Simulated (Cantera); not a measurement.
Predominance diagram of Pb at 952 °C against the partial pressures of S2 and F2 (log10, bar). Source: NASA polynomial tables (part measured, part estimated), evaluated in Cantera. Candidates: Pb(l), PbF2(l), PbS(s). Only these pure phases compete in this equilibrium. 

```
log p(F2) \ log p(S2)
        columns: -16, -15.3, -14.6, -13.9, -13.2, -12.5, -11.8, -11.1, -10.4, -9.7, -9, -8.3, -7.7, -7, -6.3, -5.6, -4.9, -4.2, -3.5, -2.8, -2.1, -1.4, -0.7, 0
      0  A A A A A A A A A A A A A A A A A A A A A A A A
   -4.5  A A A A A A A A A A A A A A A A A A A A A A A A
     -9  A A A A A A A A A A A A A A A A A A A A A A A A
  -13.5  A A A A A A A A A A A A A A A A A A A A A A A A
    -18  A A A A A A A A A A A A A A A A A A A A A A A A
  -22.5  B B B B B B B B B B B B B B B B B C C C C C C C
    -27  B B B B B B B B B B B B B B B B B C C C C C C C
  -31.5  B B B B B B B B B B B B B B B B B C C C C C C C
    -36  B B B B B B B B B B B B B B B B B C C C C C C C
```

A: out of reach (another gas would pass 10 bar, or a non-metal would condense); B: Pb(l); C: PbS(s).
